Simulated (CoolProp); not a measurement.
A single-stage vapour-compression cycle with the fluid: evaporating at 275.15 K (dew point), condensing at 299.15 K (bubble point), superheat 8 K, subcooling 5 K, compressor efficiency 0.85, no pressure losses. The same conditions are run with several fluids, on thermodynamics alone (safety and materials aside).

Values from CoolProp's reference Helmholtz-energy equation of state of each fluid (R1336mzz(Z): McLinden 2020; R143a: Lemmon and Jacobsen 2000; R1234yf: Lemmon 2022; CF3OCH3 (HFE-143m): Akasaka 2012; propane: Lemmon 2009; R1233zd(E): Akasaka 2022).

```
fluid               cooling COP  pressure ratio  discharge temperature (K)  refrigerating effect (kJ/kg)  volumetric capacity (kJ/m³)
------------------  -----------  --------------  -------------------------  ----------------------------  ---------------------------
R1336mzz(Z)                9.27            2.81                      305.8                           [?]                          314
R143a                       [?]            1.96                      312.9                           165                         4550
R1234yf                    8.93            2.08                        [?]                           144                         2600
CF3OCH3 (HFE-143m)         9.03            2.15                      310.5                           177                         2270
propane                     [?]            1.94                      312.7                           337                          [?]
R1233zd(E)                 9.28            2.55                      310.9                           186                          558
```

Q: Complete the blanks.

A: 
- R1336mzz(Z), refrigerating effect (kJ/kg): 162
- R143a, cooling COP: 8.65
- R1234yf, discharge temperature (K): 307.5
- propane, cooling COP: 8.90
- propane, volumetric capacity (kJ/m³): 3550
